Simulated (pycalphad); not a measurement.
An equivalent pycalphad script:

```python
from pycalphad import Database, equilibrium, calculate, variables as v
import numpy as np
db = Database('COST507.tdb')
comps = ['MG', 'SI', 'CU', 'VA']
phases = ['BCC_A2', 'CU19SI6_ETA', 'CU33SI7_DELTA', 'CU4SI_EPSILON', 'CU56SI11_GAMMA', 'CUMG2', 'CUMGSI_SIGMA', 'CUMGSI_TAU', 'DIAMOND_A4', 'FCC_A1', 'HCP_A3', 'LAVES_C15', 'LIQUID', 'MG2SI']
eq = equilibrium(db, comps, phases, {v.X('SI'): 0.0228, v.X('CU'): 0.0456, v.T: np.arange(1650, 349, -25), v.P: 101325, v.N: 1}, output=['HM', 'SM'])
```

Source of the numbers: pycalphad with the COST 507 light-alloy database (1999); pressure 1 atm. No gas phase is included, though pure Mg would boil below 1650 K. The data set is of 1999 and partly superseded. Amounts are mole fractions of atoms. Diffusion is slow at the low end, where real alloys seldom reach equilibrium.

Results at three of the temperatures:

```
T = 1600.00 K, P = 101325 Pa, N = 1 mol of atoms
G = -102593 J/mol, H = 47566 J/mol, S = 93.85 J/(mol K)  (SER reference)
chemical potentials (J/mol): Mg -98826, Si -150478, Cu -155595
phase             fraction      x(Mg)      x(Si)      x(Cu)
LIQUID              1.0000     0.9316     0.0228     0.0456
```

```
T = 1175.00 K, P = 101325 Pa, N = 1 mol of atoms
G = -64824 J/mol, H = 33116 J/mol, S = 83.35 J/(mol K)  (SER reference)
chemical potentials (J/mol): Mg -61557, Si -106365, Cu -110794
phase             fraction      x(Mg)      x(Si)      x(Cu)
LIQUID              1.0000     0.9316     0.0228     0.0456
```

```
T = 500.00 K, P = 101325 Pa, N = 1 mol of atoms
G = -20286 J/mol, H = 2426 J/mol, S = 45.42 J/(mol K)  (SER reference)
chemical potentials (J/mol): Mg -17789, Si -71506, Cu -45683
phase             fraction      x(Mg)      x(Si)      x(Cu)
HCP_A3              0.7948     1.0000   1.93e-10   6.93e-06
CUMG2               0.1368     0.6667       none     0.3333
MG2SI               0.0684     0.6667     0.3333       none
```

Changes of the phase set, refined by bisection:

```tsv
T (K)	phases above	phases below
912.2	LIQUID	LIQUID + MG2SI
875.2	LIQUID + MG2SI	HCP_A3 + LIQUID + MG2SI
751.5	HCP_A3 + LIQUID + MG2SI	CUMG2 + HCP_A3 + MG2SI
```

Database names, with the compositions (at.%) that they take in these runs: MG2SI: Mg 67 Si 33; CUMG2: Mg 67 Cu 33. HCP_A3 is hcp. An entry "none" or "no" means that the model of the phase leaves that element out.
